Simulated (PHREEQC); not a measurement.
PHREEQC input (Pitzer model, pitzer.dat):

```
SOLUTION 1
  temp 25
  units mmol/kgw
  pH 3.71
  Na 110
  K 0.118
  Ca 2.06
  Mg 3.61
  Cl 10.6
  S(6) 58.6
  Mn 0.302
  Li 0.761
END
```

Output (species under 1e-08 mol/kgw left out):

```
Initial solution 1.

-----------------------------Solution composition------------------------------

	Elements           Molality       Moles

	Ca                2.060e-03   2.060e-03
	Cl                1.060e-02   1.060e-02
	K                 1.180e-04   1.180e-04
	Li                7.610e-04   7.610e-04
	Mg                3.610e-03   3.610e-03
	Mn                3.020e-04   3.020e-04
	Na                1.100e-01   1.100e-01
	S(6)              5.860e-02   5.860e-02

----------------------------Description of solution----------------------------

                                       pH  =   3.710
                                       pe  =   4.000
    Specific Conductance (µS/cm,  25°C)  = 11407
                        Density (g/cm³)  =   1.00480
                               Volume (L)  =   1.00391
                        Activity of water  =   0.997
                 Ionic strength (mol/kgw)  =   1.895e-01
                       Mass of water (kg)  =   1.000e+00
                 Total alkalinity (eq/kg)  =  -6.639e-04
                       Temperature (°C)  =  25.00
                  Electrical balance (eq)  =  -4.313e-03
 Percent error, 100*(Cat-|An|)/(Cat+|An|)  =  -1.72
                               Iterations  =   8
                         Gamma iterations  =   3
                      Osmotic coefficient  =   0.81031
                         Density of water  =   0.99704
                                  Total H  = 1.110131e+02
                                  Total O  = 5.574062e+01

----------------------------Distribution of species----------------------------

                                                    MacInnes  MacInnes
                                MacInnes       Log       Log       Log    mole V
   Species          Molality    Activity  Molality  Activity     Gamma  cm³/mol

   H+              2.893e-04   1.950e-04    -3.539    -3.710    -0.171      0.00
   H2O             5.551e+01   9.973e-01     1.744    -0.001     0.000     18.07
Ca            2.060e-03
   Ca+2            2.060e-03   3.307e-04    -2.686    -3.481    -0.794    -17.23
Cl            1.060e-02
   Cl-             1.060e-02   7.642e-03    -1.975    -2.117    -0.142     18.45
K             1.180e-04
   K+              1.180e-04   8.234e-05    -3.928    -4.084    -0.156      9.33
Li            7.610e-04
   Li+             7.610e-04   5.596e-04    -3.119    -3.252    -0.134     -1.04
Mg            3.610e-03
   Mg+2            3.610e-03   7.295e-04    -2.442    -3.137    -0.694    -20.94
Mn            3.020e-04
   Mn+2            3.020e-04   5.445e-05    -3.520    -4.264    -0.744    -17.59
Na            1.100e-01
   Na+             1.100e-01   7.814e-02    -0.959    -1.107    -0.148     -0.95
S(6)          5.860e-02
   SO4-2           5.823e-02   1.465e-02    -1.235    -1.834    -0.599     16.43
   HSO4-           3.747e-04   2.720e-04    -3.426    -3.565    -0.139     40.64

------------------------------Saturation indices-------------------------------

  Phase               SI** log IAP   log K(298 K,   1 atm)

  Arcanite         -8.12    -10.00   -1.88  K2SO4
  Bischofite      -11.97     -7.38    4.59  MgCl2:6H2O
  Brucite         -12.83    -23.71  -10.88  Mg(OH)2
  Carnallite      -18.00    -13.58    4.42  KMgCl3:6H2O
  Epsomite         -3.13     -4.98   -1.85  MgSO4:7H2O
  Glaserite       -13.23    -17.03   -3.80  NaK3(SO4)2
  Glauberite       -4.01     -9.36   -5.35  Na2Ca(SO4)2
  Goergeyite       -7.21    -36.58  -29.37  K2Ca5(SO4)6H2O
  Gypsum           -0.72     -5.32   -4.60  CaSO4:2H2O
  H2O(g)           -1.50     -0.00    1.50  H2O
  Halite           -4.81     -3.22    1.58  NaCl
  Hexahydrite      -3.41     -4.98   -1.57  MgSO4:6H2O
  Kainite         -10.98    -11.18   -0.19  KMgClSO4:3H2O
  Kieserite        -4.71     -4.97   -0.27  MgSO4:H2O
  Leonhardite      -4.09     -4.98   -0.89  MgSO4:4H2O
  Leonite         -11.00    -14.98   -3.98  K2Mg(SO4)2:4H2O
  MgCl2_2H2O      -21.93     -7.37   14.56  MgCl2:2H2O
  MgCl2_4H2O      -14.35     -7.38    6.98  MgCl2:4H2O
  Mirabilite       -2.82     -4.06   -1.24  Na2SO4:10H2O
  Misenite        -56.97    -67.78  -10.81  K8H6(SO4)7
  Pentahydrite     -3.69     -4.98   -1.28  MgSO4:5H2O
  Polyhalite      -11.86    -25.61  -13.74  K2MgCa2(SO4)4:2H2O
  Portlandite     -18.86    -24.05   -5.19  Ca(OH)2
  Schoenite       -10.65    -14.98   -4.33  K2Mg(SO4)2:6H2O
  Sylvite          -7.10     -6.20    0.90  KCl
  Syngenite        -8.89    -15.32   -6.43  K2Ca(SO4)2:H2O
  Thenardite       -3.75     -4.05   -0.30  Na2SO4

**For a gas, SI = log10(fugacity). Fugacity = pressure * phi / 1 atm.
  For ideal gases, phi = 1.
```

No solid was allowed to form. Species that the database lacks are ignored. Rows of some solids may be left out of the saturation table. The pe isn't typed and stays at its default of 4, so the indices of metals, sulfur and redox gases mean little.
